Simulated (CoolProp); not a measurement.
A single-stage vapour-compression cycle with the fluid: evaporating at 226.15 K (dew point), condensing at 290.15 K (bubble point), superheat 2 K, subcooling 0 K, compressor efficiency 0.85, no pressure losses. The same conditions are run with several fluids, on thermodynamics alone (safety and materials aside).

The numbers come from the reference Helmholtz-energy equation of state of each fluid (nitrous oxide: Lemmon 2006; hydrogen sulfide: Lemmon 2006; fluoroethane (R161): Wu 2012; R1234yf: Lemmon 2022; trans-2-butene: Lemmon 2005; carbonyl sulfide: Lemmon 2006) in CoolProp.

```
fluid                cooling COP  pressure ratio  discharge temperature (K)  refrigerating effect (kJ/kg)  volumetric capacity (kJ/m³)
-------------------  -----------  --------------  -------------------------  ----------------------------  ---------------------------
nitrous oxide               1.83            6.49                        [?]                           190                         3570
hydrogen sulfide             [?]             [?]                      413.5                           [?]                          [?]
fluoroethane (R161)         2.31             [?]                      346.9                           305                          508
R1234yf                     2.12             [?]                      301.4                           111                          298
trans-2-butene               [?]            17.4                      320.3                           310                         95.7
carbonyl sulfide            2.31            8.93                      379.8                           228                          872
```

Q: Some entries are withheld; supply them.

A: 
- nitrous oxide, discharge temperature (K): 368.5
- hydrogen sulfide, cooling COP: 2.24
- hydrogen sulfide, pressure ratio: 8.67
- hydrogen sulfide, refrigerating effect (kJ/kg): 400
- hydrogen sulfide, volumetric capacity (kJ/m³): 1420
- fluoroethane (R161), pressure ratio: 11.5
- R1234yf, pressure ratio: 12.4
- trans-2-butene, cooling COP: 2.38
